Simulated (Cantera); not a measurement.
Standard-state values (1 bar) from the NASA 1993 polynomials, evaluated with Cantera. Values are per mole of reaction as written; species without (g) are pure solids or liquids, kept so even where they would boil at 1 bar. TiN: taken at fixed stoichiometry.

2 TiN + 6 Cl(g) = N2(g) + 2 TiCl3(g)

```tsv
T (K)	ΔH° (kJ)	ΔS° (J/K)	ΔG° (kJ)	log10 K
300	___	___	___	___
1000	___	___	___	___
1025	-1157.1	-270.3	-880.1	44.85
1050	-1158.0	-271.1	-873.3	43.45
1075	-1158.9	-271.9	-866.6	42.11
1100	-1159.7	-272.7	-859.7	40.83
1125	___	___	___	___
1150	-1161.5	-274.2	-846.1	38.43
1175	-1162.3	-275.0	-839.2	37.31
```

Task: Fill in the missing entries.

Result: 
- 300, ΔH° (kJ): -1131.2
- 300, ΔS° (J/K): -226.5
- 300, ΔG° (kJ): -1063.3
- 300, log10 K: 185.13
- 1000, ΔH° (kJ): -1156.3
- 1000, ΔS° (J/K): -269.4
- 1000, ΔG° (kJ): -886.9
- 1000, log10 K: 46.32
- 1125, ΔH° (kJ): -1160.6
- 1125, ΔS° (J/K): -273.5
- 1125, ΔG° (kJ): -852.9
- 1125, log10 K: 39.60
